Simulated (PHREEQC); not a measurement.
Part of a PHREEQC output (ion-association model, phreeqc.dat) (species under 1e-09 mol/kgw left out):

```
Initial solution 1.

-----------------------------Solution composition------------------------------

	Elements           Molality       Moles

	Cl                1.260e-01   1.260e-01
	K                 3.800e-02   3.800e-02
	N(-3)             1.600e-02   1.600e-02
	Na                1.100e-01   1.100e-01
	P                 1.900e-02   1.900e-02

----------------------------Description of solution----------------------------

                                       pH  =   8.225      Charge balance
                                       pe  =   4.000
    Specific Conductance (µS/cm,  20°C)  = 14439
                        Density (g/cm³)  =   1.00573
                               Volume (L)  =   1.00483
                        Activity of water  =   0.995
                 Ionic strength (mol/kgw)  =   1.787e-01
                       Mass of water (kg)  =   1.000e+00
                 Total alkalinity (eq/kg)  =   1.900e-02
                       Temperature (°C)  =  20.00
                  Electrical balance (eq)  =   1.962e-10
 Percent error, 100*(Cat-|An|)/(Cat+|An|)  =   0.00
                               Iterations  =   9
                                  Total H  = 1.110954e+02
                                  Total O  = 5.558222e+01

----------------------------Distribution of species----------------------------

                                               Log       Log       Log    mole V
   Species          Molality    Activity  Molality  Activity     Gamma  cm³/mol

   OH-             1.591e-06   1.142e-06    -5.798    -5.942    -0.144     -3.78
   H+              7.424e-09   5.963e-09    -8.129    -8.225    -0.095      0.00
   H2O             5.551e+01   9.948e-01     1.744    -0.002     0.000     18.05
Cl            1.260e-01
   Cl-             1.260e-01   9.144e-02    -0.900    -1.039    -0.139     18.26
K             3.800e-02
   K+              3.763e-02   2.718e-02    -1.424    -1.566    -0.141      9.15
   KHPO4-          3.691e-04   2.785e-04    -3.433    -3.555    -0.122     39.03
N(-3)         1.600e-02
   NH4+            1.532e-02   1.063e-02    -1.815    -1.974    -0.159     18.06
   NH3             6.805e-04   7.090e-04    -3.167    -3.149     0.018     24.19
Na            1.100e-01
   Na+             1.089e-01   8.223e-02    -0.963    -1.085    -0.122     -1.23
   NaHPO4-         1.117e-03   8.426e-04    -2.952    -3.074    -0.122     45.55
P             1.900e-02
   HPO4-2          1.682e-02   5.255e-03    -1.774    -2.279    -0.505      8.26
   NaHPO4-         1.117e-03   8.426e-04    -2.952    -3.074    -0.122     45.55
   H2PO4-          6.882e-04   5.193e-04    -3.162    -3.285    -0.122     33.86
   KHPO4-          3.691e-04   2.785e-04    -3.433    -3.555    -0.122     39.03
   PO4-3           6.210e-06   3.589e-07    -5.207    -6.445    -1.238    -19.80

------------------------------Saturation indices-------------------------------

  Phase               SI** log IAP   log K(293 K,   1 atm)

  H2(g)           -24.49    -27.58   -3.09  H2
  H2O(g)           -1.64     -0.00    1.63  H2O
  Halite           -3.69     -2.12    1.57  NaCl
  NH3(g)           -5.05     -3.15    1.90  NH3
  O2(g)           -36.02    -38.87   -2.85  O2
  Sylvite          -3.48     -2.60    0.87  KCl

**For a gas, SI = log10(fugacity). Fugacity = pressure * phi / 1 atm.
  For ideal gases, phi = 1.
```

Question: What share of the Na does its main species hold, and what mean charge does dissolved Na carry?

Answer: Na+ holds 99 % of the Na; over all its species the charge per Na is 0.98.

Precipitation was switched off in this run. Rows of some solids may be left out of the saturation table. The pe isn't typed and stays at its default of 4, so the indices of metals, sulfur and redox gases mean little.
